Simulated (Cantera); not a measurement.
What does this Cantera script print?

```python
import numpy as np
import cantera as ct

gas = ct.Solution("gri30.yaml")
gas.TPX = 398, 101325, {'C2H6': 0.77, 'O2': 3.72, 'N2': 14}
flame = ct.FreeFlame(gas, width=0.04)
flame.set_refine_criteria(ratio=3, slope=0.08, curve=0.16)
flame.transport_model = "mixture-averaged"
flame.solve(loglevel=0, auto=True)
z, T = flame.grid, flame.T
thick = (T[-1] - T[0]) / np.gradient(T, z).max()
show = ['C2H6', 'O2', 'H2O2', 'CO2', 'H2', 'C2H4']
print(f"laminar burning velocity  {flame.velocity[0] * 100:.3f} cm/s")
print(f"burnt temperature         {T[-1]:.1f} K")
print(f"thermal thickness         {thick * 1e3:.4f} mm")
print(f"grid points               {len(z)}")
z0 = z[flame.heat_release_rate.argmax()]
print(f"{'z/mm':>9s}{'T/K':>9s}{'u/(m/s)':>9s}" + "".join(f"{s:>11s}" for s in show))
rows = []
for k in (-3, -2, -1.5, -1, -0.5, -0.25, 0, 0.25, 0.5, 1, 2, 4, 8):
    zz = z0 + k * thick
    rows.append([k * thick, np.interp(zz, z, T), np.interp(zz, z, flame.velocity),
                 *(np.interp(zz, z, flame.X[gas.species_index(s)]) for s in show)])
    print(f"{rows[-1][0] * 1e3:9.3f}{rows[-1][1]:9.1f}{rows[-1][2]:9.3f}" + "".join(f"{x:11.3e}" for x in rows[-1][3:]))
```

Result:

```
laminar burning velocity  43.606 cm/s
burnt temperature         1995.2 K
thermal thickness         0.4389 mm
grid points               136
     z/mm      T/K  u/(m/s)       C2H6         O2       H2O2        CO2         H2       C2H4
   -1.317    398.3    0.437  4.162e-02  2.011e-01  1.450e-07  7.068e-07  5.186e-04  3.321e-07
   -0.878    400.5    0.439  4.158e-02  2.008e-01  1.214e-06  8.174e-06  1.269e-03  3.718e-06
   -0.658    409.7    0.450  4.145e-02  1.999e-01  5.954e-06  5.542e-05  2.191e-03  2.441e-05
   -0.439    473.2    0.522  4.033e-02  1.944e-01  3.842e-05  6.043e-04  3.925e-03  2.536e-04
   -0.219    824.0    0.924  2.938e-02  1.630e-01  1.514e-04  6.261e-03  6.537e-03  2.364e-03
   -0.110   1185.9    1.348  1.369e-02  1.285e-01  1.171e-04  1.529e-02  7.803e-03  3.942e-03
    0.000   1537.2    1.764  1.043e-03  9.079e-02  4.976e-06  3.006e-02  7.432e-03  1.748e-03
    0.110   1673.6    1.917  2.787e-06  7.129e-02  5.997e-07  4.549e-02  4.793e-03  6.475e-05
    0.219   1728.8    1.971  2.903e-09  6.444e-02  5.100e-07  5.631e-02  3.646e-03  9.647e-07
    0.439   1800.4    2.040  3.199e-14  5.945e-02  3.762e-07  6.705e-02  3.094e-03  4.673e-10
    0.878   1877.2    2.117  1.826e-21  5.637e-02  2.420e-07  7.359e-02  2.237e-03  7.059e-16
    1.755   1938.1    2.178  7.061e-29  5.470e-02  1.455e-07  7.721e-02  1.207e-03  7.129e-23
    3.511   1974.0    2.214 -4.926e-32  5.389e-02  8.709e-08  7.951e-02  5.329e-04  2.086e-29
```

Computed with Cantera and GRI-Mech 3.0 (53 species, 325 reactions). Burning velocities carry a grid error of a few per cent, more on coarse grids.
